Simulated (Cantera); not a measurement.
A Cantera script and what it prints.

```python
import numpy as np
import cantera as ct

gas_names = """
    C CCL CCL2 CCL3 CCL4 CH CHCL CHCL3 CH2 CH2CL2 CH3 CH3CL CH4 C2 C2CL2 C2CL4 C2CL6 C2H C2HCL
    C2H2,acetylene C2H2,vinylidene C2H3,vinyl C2H4 C2H5 C2H6 C3 C3H3,propargyl C3H4,allene C3H4,propyne
    C3H4,cyclo- C3H5,allyl C3H6,propylene C3H6,cyclo- C3H7,n-propyl C3H7,i-propyl C3H8 C4 C4H2
    C4H4,1,3-cyclo- C4H6,butadiene C4H6,2-butyne C4H6,cyclo- C4H8,1-butene C4H8,cis2-buten
    C4H8,tr2-butene C4H8,isobutene C4H8,cyclo- C4H9,n-butyl C4H9,i-butyl C4H9,s-butyl C4H9,t-butyl
    C4H10,isobutane C4H10,n-butane C5 C5H6,1,3cyclo- C5H8,cyclo- C5H10,1-pentene C5H10,cyclo-
    C5H11,pentyl C5H11,t-pentyl C5H12,n-pentane C5H12,i-pentane CH3C(CH3)2CH3 C6H2 C6H5,phenyl C6H6
    C6H10,cyclo- C6H12,1-hexene C6H12,cyclo- C6H13,n-hexyl C7H7,benzyl C7H8 C7H14,1-heptene
    C7H15,n-heptyl C7H16,n-heptane C8H8,styrene C8H10,ethylbenz C8H16,1-octene C8H17,n-octyl
    C8H18,isooctane C8H18,n-octane C9H19,n-nonyl C10H8,naphthale C10H21,n-decyl C12H9,o-bipheny
    C12H10,bipheny CL CL2 H HCL H2 Si SiC SiC2 SiC4H12 SiCL SiCL2 SiCL3 SiCL4 SiH SiHCL3 SiH2 SiH2CL2
    SiH3 SiH3CL SiH4 Si2 Si2C Si3
""".split()
cond_names = """
    C(gr) C6H6(L) C7H8(L) C8H18(L),n-octa Si(cr) Si(L) SiC(b)
""".split()


def load(file, names, dense=False):
    # The tables refer to 1 bar. Condensed volumes are neglected.
    table = {s.name: s for s in ct.Species.list_from_file(file)}
    out = []
    for n in names:
        d = dict(table[n].input_data)
        d["thermo"] = dict(d["thermo"], **{"reference-pressure": 1e5})
        if dense:
            d["equation-of-state"] = {"model": "constant-volume", "density": "1e6 g/cm^3"}
        out.append(ct.Species.from_dict(d))
    return out


gas = ct.Solution(thermo="ideal-gas", species=load("nasa_gas.yaml", gas_names))
cond = {s.name: ct.Solution(thermo="fixed-stoichiometry", species=[s], name=s.name)
        for s in load("nasa_condensed.yaml", cond_names, dense=True)}
atoms = {
    'SiCl4': {'Si': 1, 'CL': 4},
    'C2H4': {'C': 2, 'H': 4},
    'H2': {'H': 2},
}
top_T = {'C(gr)': 4500, 'SiC(b)': 3050}  # K; cautious upper limits of use, not melting points


def equilibrate(T, P, feed):
    n = {}
    for name, mol in feed.items():
        for a, k in atoms[name].items():
            n[a] = n.get(a, 0.0) + k * mol
    gas.TPX = T, P, n
    mass = sum(n.values()) * gas.mean_molecular_weight
    gas.equilibrate("TP")
    valid = [c for c in cond.values() if c.min_temp <= T <= top_T.get(c.name, c.max_temp)]
    mix = ct.Mixture([(gas, mass / gas.mean_molecular_weight)] + [(c, 0.0) for c in valid])
    mix.T, mix.P = T, P
    mix.equilibrate("TP", solver="vcs", rtol=1e-11, max_steps=5000)
    return mix


results = []
feed = {'SiCl4': 1, 'C2H4': 0.011, 'H2': 38}  # mol
T = 1750  # K
for P in [100, 400, 1600, 6300, 25000, 100000]:
    mix = equilibrate(T, P, feed)
    results.append((T, P, feed, dict(zip(mix.species_names, mix.species_moles))))

top = {s: max(r[3][s] / sum(r[3][g] for g in gas_names) for r in results) for s in gas_names}
cols = sorted((s for s in top if top[s] > 0.0001), key=lambda s: -top[s])[:7]
seen = [c for c in cond_names if any(r[3].get(c, 0) > 1e-12 for r in results)]
print("log10 of partial pressures in bar; condensed amounts in mol")
print(f"{'P/Pa':>10s}" + "".join(f"{s[:9]:>10s}" for s in cols + seen))
for T, P, feed, n in results:
    ng = sum(n[g] for g in gas_names)
    print(f"{P:10.4g}" + "".join(f"{np.log10(max(n[s] / ng * P / 1e5, 1e-99)):10.3f}" for s in cols)
          + "".join(f"{n.get(c, 0):10.4g}" for c in seen))
```

It prints:

```
log10 of partial pressures in bar; condensed amounts in mol
      P/Pa        H2       HCL     SiCL2         H        Si     SiCL3        CL     Si(L)    SiC(b)
       100    -3.042    -4.178    -4.793    -5.154    -5.824    -7.649    -6.403    0.2486   0.02151
       400    -2.438    -3.574    -4.188    -4.852    -5.824    -6.741    -6.101    0.3004   0.02187
      1600    -1.835    -2.971    -3.585    -4.551    -5.824    -5.837    -5.800    0.3143   0.02196
      6300    -1.239    -2.376    -2.991    -4.253    -5.824    -4.946    -5.503    0.3175   0.02195
   2.5e+04    -0.640    -1.779    -2.397    -3.953    -5.824    -4.055    -5.205    0.3165   0.02185
     1e+05    -0.037    -1.182    -1.805    -3.652    -5.824    -3.167    -4.910    0.3111   0.02141
```

Method: chemical equilibrium by Gibbs-energy minimisation in Cantera with the NASA 1993 tables (ideal gas, pure condensed phases). Mutual solubility and eutectic melting of coexisting phases are not modelled. The tables' values for SiCl3, SiCl are old estimates; treat these amounts as uncertain. Gases not in the tables: Si2H6 and higher silanes.
